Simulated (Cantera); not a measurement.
Standard-state values (1 bar) from the NASA 1993 polynomials, evaluated with Cantera. Values are per mole of reaction as written; species without (g) are pure solids or liquids, kept so even where they would boil at 1 bar.

2 Li(g) + NO2(g) = Li2O + NO(g), with ΔH° = -860.2 kJ and ΔS° = -269.0 J/K at 300 K.

Q: How far is the shortcut ΔG° ≈ ΔH°(300 K) − T·ΔS°(300 K) from the full temperature-dependent value at 1148, 1248, 1348, 1448, 1548, 1648, 1748, 1848, 1948, 2048 K?

A: 
```csv
T (K),shortcut (kJ),full (kJ),difference (kJ),difference in log10 K,condensed phases
1148,-551.4,-560.8,9.4,-0.43,Li2O(s)
1248,-524.5,-536.3,11.9,-0.50,Li2O(s)
1348,-497.6,-512.1,14.5,-0.56,Li2O(s)
1448,-470.7,-488.1,17.4,-0.63,Li2O(s)
1548,-443.8,-464.3,20.5,-0.69,Li2O(s)
1648,-416.9,-440.8,23.9,-0.76,Li2O(s)
1748,-390.0,-417.4,27.5,-0.82,Li2O(s)
1848,-363.1,-394.5,31.4,-0.89,Li2O(l)
1948,-336.2,-374.7,38.6,-1.03,Li2O(l)
2048,-309.3,-355.2,45.9,-1.17,Li2O(l)
```
The shortcut ignores heat capacities and the phase changes listed.
